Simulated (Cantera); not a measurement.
**Dilute partial oxidation**

An isothermal, constant-pressure homogeneous reactor starts with CH4 : O2 : N2 = 0.081 : 0.0042 : 1 (molar parts), equivalence ratio 39, at 1175 K and 9.87 atm.

Model: GRI-Mech 3.0 (53 species, 325 reactions), integrated in Cantera. GRI-Mech 3.0 stops at C3 and has no aromatics, soot or wall deposition, so with more carbon than oxygen in the feed, carbon stays in small species such as C2H2 where larger ones or solid carbon would form.

```json
[
 {"t (s)": "0.000400", "x CH4": "0.0746", "x O2": "0.00387", "x H2O2": "2.67e-9", "x NO2": "<1e-12", "x CH2": "<1e-12", "x CH2O": "3.45e-9"},
 {"t (s)": "0.00155", "x CH4": "0.0746", "x O2": "0.00387", "x H2O2": "2.81e-9", "x NO2": "<1e-12", "x CH2": "<1e-12", "x CH2O": "6.79e-8"},
 {"t (s)": "0.00598", "x CH4": "0.0746", "x O2": "0.00387", "x H2O2": "2.66e-9", "x NO2": "<1e-12", "x CH2": "<1e-12", "x CH2O": "4.92e-7"},
 {"t (s)": "0.0231", "x CH4": "0.0746", "x O2": "0.00387", "x H2O2": "2.83e-9", "x NO2": "<1e-12", "x CH2": "<1e-12", "x CH2O": "2.10e-6"},
 {"t (s)": "0.0894", "x CH4": "0.0746", "x O2": "0.00385", "x H2O2": "3.42e-9", "x NO2": "<1e-12", "x CH2": "<1e-12", "x CH2O": "7.28e-6"},
 {"t (s)": "0.346", "x CH4": "0.0744", "x O2": "0.00380", "x H2O2": "4.75e-9", "x NO2": "<1e-12", "x CH2": "<1e-12", "x CH2O": "1.67e-5"},
 {"t (s)": "1.34", "x CH4": "0.0737", "x O2": "0.00345", "x H2O2": "6.95e-9", "x NO2": "<1e-12", "x CH2": "1.77e-12", "x CH2O": "2.27e-5"},
 {"t (s)": "5.17", "x CH4": "0.0694", "x O2": "0.000858", "x H2O2": "3.94e-9", "x NO2": "<1e-12", "x CH2": "2.44e-11", "x CH2O": "1.58e-5"},
 {"t (s)": "20.0", "x CH4": "0.0677", "x O2": "4.67e-6", "x H2O2": "1.02e-11", "x NO2": "<1e-12", "x CH2": "<1e-12", "x CH2O": "1.18e-7"}
]
```
x: mole fraction; the columns are a selection and need not sum to one.

Equilibrium at this temperature and pressure: CH4 0.0566, O2 <1e-12, H2O2 <1e-12, NO2 <1e-12, CH2 <1e-12, CH2O 1.02e-9 (gas phase only).
